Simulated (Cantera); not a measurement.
An isothermal, constant-pressure homogeneous reactor starts with 60.2 % CH4, 39.8 % H2O, at 1673 K and 0.480 bar.

Cantera simulation using GRI-Mech 3.0 (53 species, 325 reactions); the numbers are that mechanism's predictions, not measurements. GRI-Mech 3.0 stops at C3 and has no aromatics, soot or wall deposition, so with more carbon than oxygen in the feed, carbon stays in small species such as C2H2 where larger ones or solid carbon would form.

One state of this run: x CH4 = 0.0172; x H2O = 0.0482; x C2H2 = 0.0704; x CH2O = 5.44e-8; x H2O2 = <1e-12. x: mole fraction; the columns are a selection and need not sum to one.

Q: Which value of t (s) does it belong to?
(A) 0.475
(B) 0.000300
(C) 0.189
(D) 3.00

A: D, 3.00
